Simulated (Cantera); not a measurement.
# Adiabatic ignition

An adiabatic, constant-pressure homogeneous reactor starts with CO : H2 : CH4 : O2 : N2 = 1 : 0.085 : 0.049 : 0.493 : 1.85 (molar parts), equivalence ratio 1.3, at 950 K and 1400000 Pa.

Model: GRI-Mech 3.0 (53 species, 325 reactions), integrated in Cantera. The pressure lies above the range GRI-Mech 3.0 was tuned for (to about 10 atm). Below about 1000 K GRI-Mech 3.0 lacks low-temperature oxidation paths.

| t (s) | T (K) | x CO | x H2 | x CH4 | x CH2O | x H2O2 | x C2H |
|---|---|---|---|---|---|---|---|
| 1.00e-6 | 950 | 0.288 | 0.0244 | 0.0141 | <1e-12 | <1e-12 | <1e-12 |
| 3.10e-6 | 950 | 0.288 | 0.0244 | 0.0141 | <1e-12 | <1e-12 | <1e-12 |
| 9.63e-6 | 950 | 0.288 | 0.0244 | 0.0141 | 6.00e-12 | 2.01e-12 | <1e-12 |
| 2.99e-5 | 950 | 0.288 | 0.0244 | 0.0141 | 5.58e-11 | 2.28e-11 | <1e-12 |
| 9.28e-5 | 950 | 0.288 | 0.0244 | 0.0141 | 4.51e-10 | 2.57e-10 | <1e-12 |
| 0.000288 | 950 | 0.288 | 0.0244 | 0.0141 | 4.32e-9 | 3.04e-9 | <1e-12 |
| 0.000894 | 950 | 0.288 | 0.0244 | 0.0141 | 9.05e-8 | 4.90e-8 | <1e-12 |
| 0.00278 | 952 | 0.287 | 0.0244 | 0.0141 | 6.76e-6 | 2.40e-6 | <1e-12 |
| 0.00862 | 992 | 0.285 | 0.0235 | 0.0138 | 0.000212 | 7.49e-5 | <1e-12 |
| 0.0267 | 2777 | 0.110 | 0.00367 | <1e-12 | 2.28e-9 | 1.78e-7 | <1e-12 |
| 0.0830 | 2777 | 0.110 | 0.00367 | <1e-12 | 2.28e-9 | 1.78e-7 | <1e-12 |
| 0.258 | 2777 | 0.110 | 0.00367 | <1e-12 | 2.28e-9 | 1.78e-7 | <1e-12 |
| 0.800 | 2777 | 0.110 | 0.00367 | <1e-12 | 2.28e-9 | 1.78e-7 | <1e-12 |
x: mole fraction; the columns are a selection and need not sum to one.

The time of steepest temperature rise is 10.5 ms. The temperature at 0.800 s comes out as 2777 K and the equilibrium temperature comes out as 2777 K. The x(CO) at 0.800 s comes out as 0.110 (gas-phase equilibrium 0.110). The x(H2) at 0.800 s is 0.00367 (gas-phase equilibrium 0.00367) and the x(CH4) at 0.800 s is <1e-12 (gas-phase equilibrium <1e-12).
